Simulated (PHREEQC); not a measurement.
PHREEQC input (Pitzer model, pitzer.dat):

```
SOLUTION 1
  temp 25
  units mol/kgw
  pH 7 charge
  Br 4.7
  Na 5.43
  Cl 0.73
END
```

Output (species under 1e-08 mol/kgw left out):

```
Initial solution 1.

-----------------------------Solution composition------------------------------

	Elements           Molality       Moles

	Br                4.700e+00   4.700e+00
	Cl                7.300e-01   7.300e-01
	Na                5.430e+00   5.430e+00

----------------------------Description of solution----------------------------

                                       pH  =   6.311      Charge balance
                                       pe  =   4.000
    Specific Conductance (µS/cm,  25°C)  = 236267
                        Density (g/cm³)  =   1.33126
                               Volume (L)  =   1.14648
                        Activity of water  =   0.772
                 Ionic strength (mol/kgw)  =   5.430e+00
                       Mass of water (kg)  =   1.000e+00
                 Total alkalinity (eq/kg)  =  -3.913e-17
                       Temperature (°C)  =  25.00
                  Electrical balance (eq)  =   1.019e-13
 Percent error, 100*(Cat-|An|)/(Cat+|An|)  =   0.00
                               Iterations  =   8
                         Gamma iterations  =   5
                      Osmotic coefficient  =   1.32182
                         Density of water  =   0.99704
                                  Total H  = 1.110124e+02
                                  Total O  = 5.550622e+01

----------------------------Distribution of species----------------------------

                                                    MacInnes  MacInnes
                                MacInnes       Log       Log       Log    mole V
   Species          Molality    Activity  Molality  Activity     Gamma  cm³/mol

   H+              7.118e-08   4.887e-07    -7.148    -6.311     0.837      0.00
   OH-             7.118e-08   1.599e-08    -7.148    -7.796    -0.648      3.98
   H2O             5.551e+01   7.721e-01     1.744    -0.112     0.000     18.07
Br            4.700e+00
   Br-             4.700e+00   3.558e+00     0.672     0.551    -0.121     26.13
Cl            7.300e-01
   Cl-             7.300e-01   4.385e-01    -0.137    -0.358    -0.221     20.01
Na            5.430e+00
   Na+             5.430e+00   9.285e+00     0.735     0.968     0.233      1.12

------------------------------Saturation indices-------------------------------

  Phase               SI** log IAP   log K(298 K,   1 atm)

  H2O(g)           -1.62     -0.11    1.50  H2O
  Halite           -0.97      0.61    1.58  NaCl

**For a gas, SI = log10(fugacity). Fugacity = pressure * phi / 1 atm.
  For ideal gases, phi = 1.
```

Precipitation was switched off in this run. Rows of some solids may be left out of the saturation table. The pe isn't typed and stays at its default of 4, so the indices of metals, sulfur and redox gases mean little.
